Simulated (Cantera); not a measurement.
## Thermodynamics of thermal oxidation and active oxidation of silicon, feed Si + O2 + N2 + N2O

Charge: 1 mol Si, 0.096 mol O2, 18 mol N2, a varied amount of N2O, at 45.0 Pa.

These are equilibrium values from Cantera (NASA tables, ideal gas, pure condensed phases), not measurements of a reactor. Candidate condensed phases: Si, SiO2, Si2N2O, Si3N4; 16 gas species. Mutual solubility and eutectic melting of coexisting phases are not modelled. The tables hold silica as quartz up to 1696 K and as liquid above; real silica turns to tridymite and cristobalite and melts near 1996 K. The numbers say what is thermodynamically allowed, not how fast it happens.

Q: Map the stable condensed phases over T = 1050, 1150, 1250, 1350, 1450, 1550, 1650, 1750, 1850, 1950, 2050 K and n(N2O) in mol = 0.35, 0.51, 0.67, 0.83, 0.99, 1.1, 1.3, 1.5, 1.6, 1.8.

A: 
```
T in K \ n(N2O) in mol
         0.35 0.51 0.67 0.83 0.99  1.1  1.3  1.5  1.6  1.8
   2050     A    A    A    A    A    A    A    A    A    A
   1950     A    A    A    B    B    B    B    B    B    B
   1850     C    C    A    B    B    B    B    B    B    B
   1750     C    C    C    B    B    B    B    B    B    B
   1650     C    C    C    B    B    B    B    B    B    B
   1550     D    D    D    B    B    B    B    B    B    B
   1450     D    E    E    E    E    E    E    B    B    B
   1350     E    E    E    E    E    E    E    E    E    B
   1250     E    E    E    E    E    E    E    E    E    E
   1150     E    E    E    E    E    E    E    E    E    E
   1050     E    E    E    E    E    E    E    E    E    E
```
A: gas only; B: SiO2; C: Si; D: Si2N2O; E: SiO2 + Si2N2O.
